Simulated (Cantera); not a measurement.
Predominance diagram of B at 1425 K against the partial pressures of O2 and N2 (log10, bar). Standard-state values (1 bar) from the NASA 1993 polynomials, evaluated with Cantera. Candidates: B(s), BN(s), B2O3(l). Only these pure phases compete in this equilibrium. 

```
log p(N2) \ log p(O2)
        columns: -18, -17.1, -16.3, -15.4, -14.5, -13.7, -12.8, -12, -11.1, -10.2, -9.4, -8.5, -7.6, -6.8, -5.9, -5, -4.2, -3.3, -2.5, -1.6, -0.7, 0.1, 1
      0  A A B B B B B B B B B B B B B B B B B B B B B
   -1.2  A B B B B B B B B B B B B B B B B B B B B B B
   -2.4  B B B B B B B B B B B B B B B B B B B B B B B
   -3.7  B B B B B B B B B B B B B B B B B B B B B B B
   -4.9  B B B B B B B B B B B B B B B B B B B B B B B
   -6.1  B B B B B B B B B B B B B B B B B B B B B B B
   -7.3  B B B B B B B B B B B B B B B B B B B B B B B
   -8.6  B B B B B B B B B B B B B B B B B B B B B B B
   -9.8  B B B B B B B B B B B B B B B B B B B B B B B
    -11  B B B B B B B B B B B B B B B B B B B B B B B
```

A: BN(s); B: B2O3(l).
